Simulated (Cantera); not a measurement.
Source: NASA polynomial tables (part measured, part estimated), evaluated in Cantera. Values are per mole of reaction as written; species without (g) are pure solids or liquids, kept so even where they would boil at 1 bar.

Cr2O3 + N2(g) → 2 CrN + 3 O(g)

| T (K) | ΔH° (kJ) | ΔS° (J/K) | ΔG° (kJ) | log10 K |
|---|---|---|---|---|
| 1175 | 1659.2 | 305.7 | 1300.0 | -57.79 |
| 1200 | … | … | … | … |
| 1225 | … | … | … | … |
| 1250 | 1659.8 | 306.2 | 1277.0 | -53.36 |
| 1275 | 1660.0 | 306.4 | 1269.4 | -52.00 |

Task: What belongs in the gaps?

Result: 
- 1200, ΔH° (kJ): 1659.4
- 1200, ΔS° (J/K): 305.9
- 1200, ΔG° (kJ): 1292.3
- 1200, log10 K: -56.25
- 1225, ΔH° (kJ): 1659.6
- 1225, ΔS° (J/K): 306.1
- 1225, ΔG° (kJ): 1284.7
- 1225, log10 K: -54.78
